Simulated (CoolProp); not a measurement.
The fluid at 297.74 K and 4.52 MPa (liquid) is heated at constant pressure to 407.9 K. The same conditions are run with several fluids, on thermodynamics alone (safety and materials aside).

Model: reference Helmholtz-energy equation of state of each fluid (R143a: Lemmon and Jacobsen 2000; R1123: Akasaka 2020; n-decane: Lemmon 2006; benzene: Thol 2012; isobutane: Bücker 2006), in CoolProp.

Question: Rank R143a, R1123, n-decane, benzene, isobutane by heat (kJ/kg), highest first.

Answer: isobutane (320), n-decane (265), R143a (259), R1123 (246), benzene (209)

```json
[
 {"fluid": "R143a", "final phase": "supercritical", "final density (kg/m³)": "154"},
 {"fluid": "R1123", "final phase": "gas", "final density (kg/m³)": "133"},
 {"fluid": "n-decane", "final phase": "liquid", "final density (kg/m³)": "646"},
 {"fluid": "benzene", "final phase": "liquid", "final density (kg/m³)": "757"},
 {"fluid": "isobutane", "final phase": "supercritical", "final density (kg/m³)": "356"}
]
```
